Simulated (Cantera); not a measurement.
A perfectly stirred reactor is fed with 32.3 % CH₄, 67.7 % CO₂, at 101000 Pa; it is held at 1875 K, and followed from long to short residence time.

Computed with Cantera and GRI-Mech 3.0 (53 species, 325 reactions).

x: mole fraction; the columns are a selection and need not sum to one.

```tsv
τ (s)	x CH₄	x CO₂	x H₂O₂	x O₂	x C₂H₂	x CH₂CO	x CH₂O
1.0	0.00421	0.0811	1.10e-11	3.63e-9	0.00326	___	1.14e-6
0.41	0.00701	0.0899	1.30e-11	3.86e-9	0.00856	___	2.19e-6
0.16	0.0112	0.108	1.70e-11	4.26e-9	0.0193	___	4.52e-6
0.063	0.0169	0.138	2.35e-11	4.87e-9	0.0354	___	9.67e-6
0.025	0.0254	0.184	3.04e-11	5.48e-9	0.0545	___	2.04e-5
0.0097	0.0411	0.254	3.09e-11	5.30e-9	0.0716	___	3.97e-5
0.0038	0.0716	0.352	2.04e-11	3.67e-9	0.0765	___	6.24e-5
0.0015	0.122	0.466	8.70e-12	1.77e-9	0.0641	___	8.37e-5
0.00059	0.183	0.565	2.96e-12	6.58e-10	0.0411	___	0.000108
0.00023	0.242	0.629	<1e-12	1.88e-10	0.0178	___	0.000128
```

Q: Some entries are withheld; supply them.

A: 
- 1.0, x CH₂CO: 4.72e-6
- 0.41, x CH₂CO: 1.13e-5
- 0.16, x CH₂CO: 2.61e-5
- 0.063, x CH₂CO: 5.29e-5
- 0.025, x CH₂CO: 9.10e-5
- 0.0097, x CH₂CO: 0.000123
- 0.0038, x CH₂CO: 0.000112
- 0.0015, x CH₂CO: 6.59e-5
- 0.00059, x CH₂CO: 2.65e-5
- 0.00023, x CH₂CO: 6.46e-6
